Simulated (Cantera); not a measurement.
## Reactions in the system H-N-O-Zr

Cantera with NASA thermochemical tables; ideal gases at 1 bar, condensed phases pure. Values are per mole of reaction as written; species without (g) are pure solids or liquids, kept so even where they would boil at 1 bar.

3 H2(g) + 2 Zr + 2 NO2(g) ⇌ 2 NH3(g) + 2 ZrO2(g)

```tsv
T (K)	ΔH° (kJ)	ΔS° (J/K)	ΔG° (kJ)	log10 K	condensed phases
1450	-779.8	-82.7	-659.8	23.77	Zr(β)
1600	-783.3	-85.0	-647.2	21.13	Zr(β)
1750	-786.9	-87.2	-634.3	18.93	Zr(β)
1900	-790.7	-89.3	-621.1	17.07	Zr(β)
2050	-794.9	-91.4	-607.6	15.48	Zr(β)
2200	-842.1	-113.6	-592.2	14.06	Zr(l)
2350	-848.5	-116.4	-574.9	12.78	Zr(l)
2500	-854.8	-119.0	-557.3	11.64	Zr(l)
```
